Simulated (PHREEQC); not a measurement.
## Acid mine or pickling water: an equilibrium model

Model water analysis in mg/L, 90 °C, pH 3.88, pe 10.1:

```csv
constituent,mg/L
Na,1490
K,433
Ca,101
Mg,195
Cl,357
S(6) as SO4,4510
Ba,2.75
Zn,0.797
Mn(2),19.5
Br,5.27
Al,47.8
```

Cl is adjusted to close the charge balance.
Valence states are taken as typed.

Equilibrium calculation in PHREEQC: ion-association model, phreeqc.dat.

Precipitation was switched off in this run.

**Question.** Estimate the ionic strength.

**Answer.** ionic strength 0.115 mol/kgw.

**Question.** In which forms is Ba present?

**Answer.** BaSO4 59 %, Ba+2 41 % of the Ba.

Examples of supersaturated solids here: Barite, Gibbsite (slow to form). Others may be too. Species that the database lacks are ignored. At this temperature some constants are extrapolated from 25 °C, and those without enthalpy data are left unchanged.
